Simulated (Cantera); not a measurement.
Feed: 1 mol CHF₃, 0.039 mol F₂, held at 1500 °C and 0.248 Torr.

Method: chemical equilibrium by Gibbs-energy minimisation in Cantera with the NASA 1993 tables (ideal gas, pure condensed phases). Candidate condensed phases: C, C₆H₆, C₇H₈, C₈H₁₈; 95 gas species. Gases not in the tables: C₂F₆ and larger saturated fluorocarbons. The numbers say what is thermodynamically allowed, not how fast it happens.

Base state: HF 0.630, CF₄ 0.299, CF₂ 0.0400, F 0.0297, CF₃ 0.00154, CF 3.87e-5 (mole fractions); condensed: C(graphite).

Question: What changes in the equilibrium state with this change: pressure from 0.248 Torr to 0.600 Torr?

Answer: 
```json
[
 {"species": "HF", "before": "0.630", "after": "0.642"},
 {"species": "CF₄", "before": "0.299", "after": "0.315"},
 {"species": "CF₂", "before": "0.0400", "after": "0.0264"},
 {"species": "F", "before": "0.0297", "after": "0.0155"},
 {"species": "CF", "before": "3.87e-5", "after": "2.02e-5"},
 {"species": "CF₃", "before": "0.00154", "after": "0.00128"},
 {"species": "C(graphite), mol", "before": "0.460", "after": "0.465"}
]
```

Question: What changes in the equilibrium state with this change: temperature from 1500 °C to 2000 °C?

Answer: 
```tsv
species	before	after
F	0.0297	0.573
HF	0.630	0.348
CF₂	0.0400	0.0702
CF₄	0.299	0.000249
C₃	<1e-9	3.06e-5
C	<1e-9	1.63e-5
CF	3.87e-5	0.00863
H	7.56e-7	0.000142
C(graphite), mol	0.460	0.772
```
